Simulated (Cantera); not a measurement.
Cantera run, input and output.

```python
import numpy as np
import cantera as ct

gas = ct.Solution("gri30.yaml")
gas.TPX = 475, 1000000, {'C2H4': 1, 'O2': 2.73, 'N2': 10.3}
inlet = ct.Reservoir(gas, clone=True)
gas.equilibrate("HP")  # start burning
reactor = ct.IdealGasConstPressureReactor(gas, energy="on", clone=False)
exhaust = ct.Reservoir(gas, clone=True)
tau = [0.32, 0.12, 0.046, 0.018, 0.0067, 0.0025, 0.00097, 0.00037, 0.00014, 5.3e-05][0]
for a, b in ((inlet, reactor), (reactor, exhaust)):
    ct.MassFlowController(a, b, mdot=lambda t: reactor.mass / tau)
net = ct.ReactorNet([reactor])
show = ['C2H4', 'O2', 'C2H6', 'CH3', 'HCN', 'C2H']

rows = []
print(f"{'tau/s':>10s}{'T/K':>9s}" + "".join(f"{s:>11s}" for s in show))
for tau in [0.32, 0.12, 0.046, 0.018, 0.0067, 0.0025, 0.00097, 0.00037, 0.00014, 5.3e-05]:
    net.initial_time = 0.0
    net.advance(30 * tau)
    before = gas.X
    net.advance(40 * tau)
    drift = np.max(np.abs(gas.X - before) / (gas.X + 1e-9))
    rows.append([gas.T, *gas[show].X, drift])
    print(f"{tau:10.3e}{gas.T:9.1f}" + "".join(f"{x:11.3e}" for x in gas[show].X))
```

Output:

```
     tau/s      T/K       C2H4         O2       C2H6        CH3        HCN        C2H
 3.200e-01   2541.4  4.272e-08  1.643e-03  8.048e-14  2.273e-08  4.462e-08  1.531e-09
 1.200e-01   2541.2  1.134e-07  1.665e-03  2.167e-13  6.010e-08  1.115e-07  4.059e-09
 4.600e-02   2540.5  2.926e-07  1.721e-03  5.783e-13  1.535e-07  2.724e-07  1.043e-08
 1.800e-02   2538.9  7.293e-07  1.852e-03  1.554e-12  3.738e-07  6.212e-07  2.578e-08
 6.700e-03   2534.2  1.853e-06  2.165e-03  4.613e-12  9.000e-07  1.329e-06  6.415e-08
 2.500e-03   2523.2  4.483e-06  2.813e-03  1.433e-11  1.973e-06  2.440e-06  1.491e-07
 9.700e-04   2502.6  9.945e-06  3.936e-03  4.344e-11  3.813e-06  3.789e-06  3.108e-07
 3.700e-04   2467.7  2.137e-05  5.767e-03  1.351e-10  6.971e-06  5.230e-06  6.101e-07
 1.400e-04   2415.5  4.498e-05  8.462e-03  4.375e-10  1.259e-05  6.600e-06  1.134e-06
 5.300e-05   2344.4  9.579e-05  1.215e-02  1.569e-09  2.371e-05  8.014e-06  2.020e-06
```

Detailed kinetics in Cantera: GRI-Mech 3.0 (53 species, 325 reactions). GRI-Mech 3.0 was tuned for natural gas; its chemistry of ethylene as a main component is partial and can be far from experiment.
